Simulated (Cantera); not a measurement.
A closed system holds: 1 mol c-C₄F₈, 0.09 mol H₂, held at 0.230 bar.

Cantera equilibrium calculation (NASA polynomials, part measured and part estimated; ideal gas, pure solids and liquids). Candidate condensed phases: C, C₆H₆, C₇H₈, C₈H₁₈; 95 gas species. The feed counts by its element totals alone. The tables' values for C₂F₄ are old estimates; treat these amounts as uncertain. Gases not in the tables: C₂F₆ and larger saturated fluorocarbons. Equilibrium is a limit: real reactors are often held back by kinetics, nucleation or transport.

x: gas mole fraction; n: condensed amount in mol.

```tsv
T (K)	x CF₄	x CF₂	x F	x HF	x CF₃	x CF	x C₂F₂	n C(graphite)
1525	0.916	0.000123	8.81e-6	0.0843	5.71e-5	1.81e-9	…	2.04
1725	0.914	0.00157	0.000159	0.0842	0.000452	1.51e-7	…	2.04
1925	0.901	0.0116	0.00158	0.0837	0.00229	4.98e-6	…	2.03
2125	0.844	0.0565	0.0100	0.0811	0.00817	8.29e-5	…	1.98
2325	0.671	0.191	0.0443	0.0730	0.0204	0.000808	…	1.82
2525	0.350	0.419	0.138	0.0569	0.0313	0.00486	…	1.45
2725	0.0862	0.535	0.295	0.0414	0.0238	0.0181	…	1.12
```

**Question.** Some entries are withheld; supply them.

**Answer.** 
- 1525, x C₂F₂: 1.96e-11
- 1725, x C₂F₂: 1.70e-9
- 1925, x C₂F₂: 5.72e-8
- 2125, x C₂F₂: 9.63e-7
- 2325, x C₂F₂: 9.08e-6
- 2525, x C₂F₂: 4.75e-5
- 2725, x C₂F₂: 0.000127
